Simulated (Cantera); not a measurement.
An adiabatic, constant-volume homogeneous reactor starts with C₂H₄ : O₂ : N₂ = 1 : 3.66 : 13.8 (molar parts), equivalence ratio 0.82, at 1323 K and 975 Torr. Integrator tolerance rtol = 1e-08.

Detailed kinetics in Cantera: GRI-Mech 3.0 (53 species, 325 reactions). GRI-Mech 3.0 was tuned for natural gas; its chemistry of ethylene as a main component is partial and can be far from experiment.

Q: What does this change do: N2 13.8 to 10 parts?

A: 
```tsv
quantity	before	after
time of steepest temperature rise	74.5 µs	64.2 µs
temperature at 0.100 s	2886 K	3017 K
equilibrium temperature	2886 K	3017 K
x(C₂H₄) at 0.100 s	<1e-12 (gas-phase equilibrium <1e-12)	<1e-12 (gas-phase equilibrium <1e-12)
x(O₂) at 0.100 s	0.0414 (gas-phase equilibrium 0.0414)	0.0540 (gas-phase equilibrium 0.0540)
x(NO₂) at 0.100 s	8.36e-6 (gas-phase equilibrium 8.36e-6)	1.14e-5 (gas-phase equilibrium 1.14e-5)
x(NO) at 0.100 s	0.0175 (gas-phase equilibrium 0.0175)	0.0222 (gas-phase equilibrium 0.0222)
x(C₂H₂) at 0.100 s	<1e-12 (gas-phase equilibrium <1e-12)	<1e-12 (gas-phase equilibrium <1e-12)
x(CO₂) at 0.100 s	0.0644 (gas-phase equilibrium 0.0644)	0.0691 (gas-phase equilibrium 0.0691)
x(H₂) at 0.100 s	0.00733 (gas-phase equilibrium 0.00733)	0.0113 (gas-phase equilibrium 0.0113)
```
Above 3000 K some thermodynamic fits are extrapolated.

Q: What does this change do: pressure from 975 Torr to 173 Torr?

A: 
```json
[
 {"quantity": "time of steepest temperature rise", "before": "74.5 µs", "after": "0.308 ms"},
 {"quantity": "temperature at 0.100 s", "before": "2886 K", "after": "2744 K"},
 {"quantity": "equilibrium temperature", "before": "2886 K", "after": "2744 K"},
 {"quantity": "x(C₂H₄) at 0.100 s", "before": "<1e-12 (gas-phase equilibrium <1e-12)", "after": "<1e-12 (gas-phase equilibrium <1e-12)"},
 {"quantity": "x(O₂) at 0.100 s", "before": "0.0414 (gas-phase equilibrium 0.0414)", "after": "0.0448 (gas-phase equilibrium 0.0448)"},
 {"quantity": "x(NO₂) at 0.100 s", "before": "8.36e-6 (gas-phase equilibrium 8.36e-6)", "after": "3.43e-6 (gas-phase equilibrium 3.43e-6)"},
 {"quantity": "x(NO) at 0.100 s", "before": "0.0175 (gas-phase equilibrium 0.0175)", "after": "0.0149 (gas-phase equilibrium 0.0149)"},
 {"quantity": "x(C₂H₂) at 0.100 s", "before": "<1e-12 (gas-phase equilibrium <1e-12)", "after": "<1e-12 (gas-phase equilibrium <1e-12)"},
 {"quantity": "x(CO₂) at 0.100 s", "before": "0.0644 (gas-phase equilibrium 0.0644)", "after": "0.0574 (gas-phase equilibrium 0.0574)"},
 {"quantity": "x(H₂) at 0.100 s", "before": "0.00733 (gas-phase equilibrium 0.00733)", "after": "0.00927 (gas-phase equilibrium 0.00927)"}
]
```
